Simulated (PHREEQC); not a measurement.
PHREEQC input (ion-association model, wateq4f.dat):

```
SOLUTION 1
  temp 41
  units mol/kgw
  pH 7 charge
  F 0.33691
  Cs 0.00091
  Si 0.053
  N(-3) 0.106
  Cl 5.6e-05
END
```

Output:

```
Initial solution 1.

-----------------------------Solution composition------------------------------

	Elements           Molality       Moles

	Cl                5.600e-05   5.600e-05
	Cs                9.100e-04   9.100e-04
	F                 3.369e-01   3.369e-01
	N(-3)             1.060e-01   1.060e-01
	Si                5.300e-02   5.300e-02

----------------------------Description of solution----------------------------

                                       pH  =   2.585      Charge balance
                                       pe  =   4.000
                        Activity of water  =   0.997
                 Ionic strength (mol/kgw)  =   1.632e-01
                       Mass of water (kg)  =   1.000e+00
                 Total alkalinity (eq/kg)  =  -2.301e-01
                       Temperature (°C)  =  41.00
                  Electrical balance (eq)  =  -1.572e-12
 Percent error, 100*(Cat-|An|)/(Cat+|An|)  =  -0.00
                               Iterations  =  11
                                  Total H  = 1.114545e+02
                                  Total O  = 5.550622e+01

----------------------------Distribution of species----------------------------

                                               Log       Log       Log    mole V
   Species          Molality    Activity  Molality  Activity     Gamma  cm³/mol

   H+              3.243e-03   2.599e-03    -2.489    -2.585    -0.096      0.00
   OH-             1.634e-11   1.172e-11   -10.787   -10.931    -0.144     (0)
   H2O             5.551e+01   9.969e-01     1.744    -0.001     0.000     18.16
Cl            5.600e-05
   Cl-             5.600e-05   4.038e-05    -4.252    -4.394    -0.142     (0)
Cs            9.100e-04
   Cs+             9.100e-04   6.818e-04    -3.041    -3.166    -0.125     (0)
F             3.369e-01
   SiF6-2          5.300e-02   1.644e-02    -1.276    -1.784    -0.508     (0)
   HF              1.400e-02   1.453e-02    -1.854    -1.838     0.016     (0)
   F-              3.865e-03   2.771e-03    -2.413    -2.557    -0.144     (0)
   H2F2            2.927e-04   3.039e-04    -3.534    -3.517     0.016     (0)
   HF2-            2.368e-04   1.698e-04    -3.626    -3.770    -0.144     (0)
H(0)          7.916e-17
   H2              3.958e-17   4.110e-17   -16.403   -16.386     0.016     (0)
N(-3)         1.060e-01
   NH4+            1.060e-01   7.942e-02    -0.975    -1.100    -0.125     (0)
   NH3             5.079e-08   5.079e-08    -7.294    -7.294     0.000     (0)
O(0)          0.000e+00
   O2              0.000e+00   0.000e+00   -54.726   -54.710     0.016     (0)
Si            5.300e-02
   SiF6-2          5.300e-02   1.644e-02    -1.276    -1.784    -0.508     (0)
   H4SiO4          2.025e-06   2.103e-06    -5.694    -5.677     0.016     (0)
   H3SiO4-         2.712e-13   1.973e-13   -12.567   -12.705    -0.138     (0)
   H2SiO4-2        4.143e-23   1.332e-23   -22.383   -22.875    -0.493     (0)

------------------------------Saturation indices-------------------------------

  Phase               SI** log IAP   log K(314 K,   1 atm)

  Chalcedony       -2.30     -5.67   -3.38  SiO2
  Cristobalite     -2.29     -5.67   -3.38  SiO2
  H2(g)           -13.17    -16.39   -3.22  H2
  H2O(g)           -1.12     -0.00    1.12  H2O
  NH3(g)           -8.76     -7.29    1.47  NH3
  O2(g)           -51.72    -54.71   -2.99  O2
  Quartz           -1.92     -5.67   -3.76  SiO2
  Silicagel        -2.82     -5.67   -2.85  SiO2
  SiO2(a)          -3.09     -5.67   -2.59  SiO2

**For a gas, SI = log10(fugacity). Fugacity = pressure * phi / 1 atm.
  For ideal gases, phi = 1.
```

Precipitation was switched off in this run. Away from 25 °C the constants follow the database's enthalpies or fits; those with neither stay at their 25 °C values. SiF6-2 is the database's only silicon fluoride. Rows of some solids may be left out of the saturation table. The pe isn't typed and stays at its default of 4, so the indices of metals, sulfur and redox gases mean little. Solids whose constants lack an enthalpy keep their 25 °C log K in the table.
